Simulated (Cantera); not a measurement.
A Cantera script and what it prints.

```python
import numpy as np
import cantera as ct

gas_names = """
    C CF CF2 CF3 CF4 CH CHF3 CH2 CH2F2 CH3 CH3F CH4 C2 C2F2 C2F4 C2H C2HF C2H2,acetylene C2H2,vinylidene
    C2H3,vinyl C2H4 C2H5 C2H6 C3 C3H3,propargyl C3H4,allene C3H4,propyne C3H4,cyclo- C3H5,allyl
    C3H6,propylene C3H6,cyclo- C3H7,n-propyl C3H7,i-propyl C3H8 C4 C4H2 C4H4,1,3-cyclo- C4H6,butadiene
    C4H6,2-butyne C4H6,cyclo- C4H8,1-butene C4H8,cis2-buten C4H8,tr2-butene C4H8,isobutene C4H8,cyclo-
    C4H9,n-butyl C4H9,i-butyl C4H9,s-butyl C4H9,t-butyl C4H10,isobutane C4H10,n-butane C5 C5H6,1,3cyclo-
    C5H8,cyclo- C5H10,1-pentene C5H10,cyclo- C5H11,pentyl C5H11,t-pentyl C5H12,n-pentane C5H12,i-pentane
    CH3C(CH3)2CH3 C6H2 C6H5,phenyl C6H6 C6H10,cyclo- C6H12,1-hexene C6H12,cyclo- C6H13,n-hexyl
    C7H7,benzyl C7H8 C7H14,1-heptene C7H15,n-heptyl C7H16,n-heptane C8H8,styrene C8H10,ethylbenz
    C8H16,1-octene C8H17,n-octyl C8H18,isooctane C8H18,n-octane C9H19,n-nonyl C10H8,naphthale
    C10H21,n-decyl C12H9,o-bipheny C12H10,bipheny F F2 H HF H2 H2F2 H3F3 H4F4 H5F5 H6F6 H7F7
""".split()
cond_names = """
    C(gr) C6H6(L) C7H8(L) C8H18(L),n-octa
""".split()


def load(file, names, dense=False):
    # The tables refer to 1 bar. Condensed volumes are neglected.
    table = {s.name: s for s in ct.Species.list_from_file(file)}
    out = []
    for n in names:
        d = dict(table[n].input_data)
        d["thermo"] = dict(d["thermo"], **{"reference-pressure": 1e5})
        if dense:
            d["equation-of-state"] = {"model": "constant-volume", "density": "1e6 g/cm^3"}
        out.append(ct.Species.from_dict(d))
    return out


gas = ct.Solution(thermo="ideal-gas", species=load("nasa_gas.yaml", gas_names))
cond = {s.name: ct.Solution(thermo="fixed-stoichiometry", species=[s], name=s.name)
        for s in load("nasa_condensed.yaml", cond_names, dense=True)}
atoms = {
    'CHF3': {'C': 1, 'H': 1, 'F': 3},
    'CH4': {'C': 1, 'H': 4},
}
top_T = {'C(gr)': 4500}  # K; cautious upper limits of use, not melting points


def equilibrate(T, P, feed):
    n = {}
    for name, mol in feed.items():
        for a, k in atoms[name].items():
            n[a] = n.get(a, 0.0) + k * mol
    gas.TPX = T, P, n
    mass = sum(n.values()) * gas.mean_molecular_weight
    gas.equilibrate("TP")
    valid = [c for c in cond.values() if c.min_temp <= T <= top_T.get(c.name, c.max_temp)]
    mix = ct.Mixture([(gas, mass / gas.mean_molecular_weight)] + [(c, 0.0) for c in valid])
    mix.T, mix.P = T, P
    mix.equilibrate("TP", solver="gibbs", rtol=1e-10, max_steps=50000)
    return mix


results = []
feed = {'CHF3': 1, 'CH4': 0.028}  # mol
P = 240  # Pa
for T in [1173, 1273, 1373, 1473, 1573, 1673, 1773, 1873, 1973, 2073, 2173, 2273]:
    mix = equilibrate(T, P, feed)
    results.append((T, P, feed, dict(zip(mix.species_names, mix.species_moles))))
    x = sorted(zip(gas.X, gas.species_names), reverse=True)
    print(f"T = {T:g} K  P = {P:g} Pa  gas = {mix.phase_moles(0):.4g} mol")
    print("   x: " + "  ".join(f"{s} {v:.3e}" for v, s in x if v > 0.001))
    print("   condensed (mol): " + ("  ".join(f"{mix.phase(i).name} {mix.phase_moles(i):.4g}"
          for i in range(1, mix.n_phases) if mix.phase_moles(i) > 1e-12) or "none"))
```

It prints:

```
T = 1173 K  P = 240 Pa  gas = 1.584 mol
   x: HF 7.020e-01  CF4 2.980e-01
   condensed (mol): C(gr) 0.556
T = 1273 K  P = 240 Pa  gas = 1.584 mol
   x: HF 7.020e-01  CF4 2.980e-01
   condensed (mol): C(gr) 0.556
T = 1373 K  P = 240 Pa  gas = 1.584 mol
   x: HF 7.020e-01  CF4 2.979e-01
   condensed (mol): C(gr) 0.556
T = 1473 K  P = 240 Pa  gas = 1.584 mol
   x: HF 7.019e-01  CF4 2.977e-01
   condensed (mol): C(gr) 0.5558
T = 1573 K  P = 240 Pa  gas = 1.586 mol
   x: HF 7.013e-01  CF4 2.968e-01  CF2 1.342e-03
   condensed (mol): C(gr) 0.5551
T = 1673 K  P = 240 Pa  gas = 1.59 mol
   x: HF 6.993e-01  CF4 2.937e-01  CF2 4.766e-03  F 1.850e-03
   condensed (mol): C(gr) 0.5528
T = 1773 K  P = 240 Pa  gas = 1.604 mol
   x: HF 6.933e-01  CF4 2.847e-01  CF2 1.446e-02  F 6.631e-03
   condensed (mol): C(gr) 0.5467
T = 1873 K  P = 240 Pa  gas = 1.641 mol
   x: HF 6.776e-01  CF4 2.621e-01  CF2 3.782e-02  F 2.047e-02  CF3 1.920e-03
   condensed (mol): C(gr) 0.5325
T = 1973 K  P = 240 Pa  gas = 1.729 mol
   x: HF 6.430e-01  CF4 2.146e-01  CF2 8.404e-02  F 5.463e-02  CF3 3.438e-03
   condensed (mol): C(gr) 0.5052
T = 2073 K  P = 240 Pa  gas = 1.909 mol
   x: HF 5.825e-01  CF2 1.508e-01  CF4 1.370e-01  F 1.241e-01  CF3 4.754e-03
   condensed (mol): C(gr) 0.4678
T = 2173 K  P = 240 Pa  gas = 2.185 mol
   x: HF 5.089e-01  F 2.303e-01  CF2 1.990e-01  CF4 5.508e-02  CF3 4.368e-03  CF 2.339e-03
   condensed (mol): C(gr) 0.4582
T = 2273 K  P = 240 Pa  gas = 2.449 mol
   x: HF 4.540e-01  F 3.429e-01  CF2 1.831e-01  CF4 1.232e-02  CF 5.169e-03  CF3 2.449e-03
   condensed (mol): C(gr) 0.5306
```

Equilibrium computed with Cantera from the NASA thermochemical tables; the gas is ideal and each condensed phase is pure. Gases not in the tables: C2F6 and larger saturated fluorocarbons.
